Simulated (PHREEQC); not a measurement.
PHREEQC input (Pitzer model, pitzer.dat):

```
SOLUTION 1
  temp 25
  pressure 100
  units mol/kgw
  pH 7 charge
  Cl 0.97
  K 0.68
  B 0.23
  Na 0.29
END
```

Output (species under 1e-10 mol/kgw left out):

```
Initial solution 1.

-----------------------------Solution composition------------------------------

	Elements           Molality       Moles

	B                 2.300e-01   2.300e-01
	Cl                9.700e-01   9.700e-01
	K                 6.800e-01   6.800e-01
	Na                2.900e-01   2.900e-01

----------------------------Description of solution----------------------------

                                       pH  =   4.431      Charge balance
                                       pe  =   4.000
    Specific Conductance (µS/cm,  25°C)  = 88361
                        Density (g/cm³)  =   1.04754
                               Volume (L)  =   1.03277
                        Activity of water  =   0.965
                 Ionic strength (mol/kgw)  =   9.700e-01
                       Mass of water (kg)  =   1.000e+00
                 Total alkalinity (eq/kg)  =   1.736e-12
                       Temperature (°C)  =  25.00
                           Pressure (atm)  = 100.00
                  Electrical balance (eq)  =  -3.350e-11
 Percent error, 100*(Cat-|An|)/(Cat+|An|)  =  -0.00
                               Iterations  =  14
                         Gamma iterations  =   4
                      Osmotic coefficient  =   0.90997
                         Density of water  =   1.00148
                                  Total H  = 1.117023e+02
                                  Total O  = 5.619616e+01

----------------------------Distribution of species----------------------------

                                                    MacInnes  MacInnes
                                MacInnes       Log       Log       Log    mole V
   Species          Molality    Activity  Molality  Activity     Gamma  cm³/mol

   H+              4.178e-05   3.704e-05    -4.379    -4.431    -0.052      0.00
   OH-             4.633e-10   2.857e-10    -9.334    -9.544    -0.210     -1.81
   H2O             5.551e+01   9.651e-01     1.744    -0.015     0.000     17.99
B             2.300e-01
   B(OH)3          2.299e-01   2.143e-01    -0.638    -0.669    -0.030     38.96
   B3O3(OH)4-      3.260e-05   1.174e-05    -4.487    -4.930    -0.444     (0)
   B(OH)4-         9.171e-06   4.055e-06    -5.038    -5.392    -0.354     (0)
   B4O5(OH)4-2     5.170e-09   1.898e-10    -8.286    -9.722    -1.435     (0)
Cl            9.700e-01
   Cl-             9.700e-01   5.889e-01    -0.013    -0.230    -0.217     18.97
K             6.800e-01
   K+              6.800e-01   4.095e-01    -0.167    -0.388    -0.220     10.14
Na            2.900e-01
   Na+             2.900e-01   1.930e-01    -0.538    -0.714    -0.177     -0.02

------------------------------Saturation indices-------------------------------

  Phase               SI** log IAP   log K(298 K, 100 atm)

  Borax            -7.74      4.68   12.42  Na2(B4O5(OH)4):8H2O
  Boric_acid,s     -0.57     -0.67   -0.10  B(OH)3
  H2O(g)           -1.49     -0.02    1.47  H2O
  Halite           -2.54     -0.94    1.60  NaCl
  K2B4O7:4H2O      -8.20      5.43   13.63  K2B4O7:4H2O
  KB5O8:4H2O       -3.66      0.75    4.41  KB5O8:4H2O
  NaB5O8:5H2O      -5.21      0.40    5.62  NaB5O8:5H2O
  NaBO2:4H2O       -6.40      3.00    9.40  NaBO2:4H2O
  Sylvite          -1.53     -0.62    0.92  KCl

**For a gas, SI = log10(fugacity). Fugacity = pressure * phi / 1 atm.
  For ideal gases, phi = 1.
```

This is a speciation only: nothing precipitates in the calculation. Under pressure, the constants of complexes without a molar volume in the database are unreliable. Rows of some solids may be left out of the saturation table. The pe isn't typed and stays at its default of 4, so the indices of metals, sulfur and redox gases mean little. Solids without a molar volume get a wrong pressure term in the table.
